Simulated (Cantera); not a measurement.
Input (Python, Cantera) and output of one run.

```python
import numpy as np
import cantera as ct

gas_names = """
    O
""".split()
cond_names = """
    HgO(s) Hg(cr) Hg(L)
""".split()


# ... load() reads the species with a 1 bar reference pressure and builds the phases ...
species = {s.name: s for s in load("nasa_gas.yaml", gas_names) + load("nasa_condensed.yaml", cond_names)}
# Each term lists the table entries of one substance; the one whose range holds T is used.
reactions = {
    'HgO = O(g) + Hg':
        [(-1, ['HgO(s)']), (1, ['O']), (1, ['Hg(cr)', 'Hg(L)'])],
}


def pick(names, T):
    return next(species[n] for n in names if species[n].thermo.min_temp <= T <= species[n].thermo.max_temp)


results = []
for label, terms in reactions.items():
    print(label)
    print("     T/K   dH/kJ  dS/(J/K)   dG/kJ   log10 K")
    for T in [300, 550, 575, 600, 625, 650, 675, 700, 725, 750]:
        used = [(nu, pick(names, T)) for nu, names in terms]
        dH = sum(nu * s.thermo.h(T) for nu, s in used) / 1e6
        dS = sum(nu * s.thermo.s(T) for nu, s in used) / 1e3
        dG = dH - T * dS / 1e3
        logK = -dG * 1e6 / (ct.gas_constant * T * np.log(10))
        results.append((label, T, dH, dS, dG, logK, [s.name for _, s in used]))
        print(f"{T:8g} {dH:8.1f} {dS:8.1f} {dG:8.1f} {logK:8.2f}")
```

It prints:

```
HgO = O(g) + Hg
     T/K   dH/kJ  dS/(J/K)   dG/kJ   log10 K
     300    340.0    166.8    289.9   -50.48
     550    339.9    167.1    248.0   -23.56
     575    339.8    166.9    243.9   -22.15
     600    339.7    166.6    239.7   -20.87
     625    339.5    166.4    235.5   -19.68
     650    339.4    166.1    231.4   -18.59
     675    339.2    165.8    227.2   -17.58
     700    339.0    165.6    223.1   -16.65
     725    338.8    165.3    219.0   -15.77
     750    338.6    165.0    214.8   -14.96
```

Cantera with NASA thermochemical tables; ideal gases at 1 bar, condensed phases pure. Condensed species are held in their standard states even where they would react or evaporate.
